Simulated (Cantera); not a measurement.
Charge: 1 mol SiO2, 5.9 mol HF, 1.1 mol O2.

Cantera equilibrium calculation (NASA polynomials, part measured and part estimated; ideal gas, pure solids and liquids). Candidate condensed phases: H2O, Si, SiO2; 38 gas species. The tables' values for SiF2, SiF3 are old estimates. The tables hold silica as quartz up to 1696 K and as liquid above; real silica turns to tridymite and cristobalite and melts near 1996 K. The numbers say what is thermodynamically allowed, not how fast it happens.

Stable condensed phases, one row left out:

```
T in K \ P in Pa
              1    6.8     46    320   2200  15000 100000
   1973       A      B      B      B      B      B      B
   1873       B      B      B      B      B      B      B
   1773       B      B      B      B      B      B      B
   1673       B      B      B      B      B      B      B
   1573       B      B      B      B      B      B      B
   1473       B      B      B      B      B      B      B
   1373       B      B      B      B      B      B      B
   1273       B      B      B      B      B      B      B
   1073       B      B      B      B      B      B      A
    973       B      B      B      B      B      B      A
    873       B      B      B      B      B      A      A
    773       B      B      B      B      A      A      A
```

A: gas only; B: SiO2.

Q: Give the row for 1173 K.

A: 1: SiO2; 6.8: SiO2; 46: SiO2; 320: SiO2; 2200: SiO2; 15000: SiO2; 100000: SiO2.
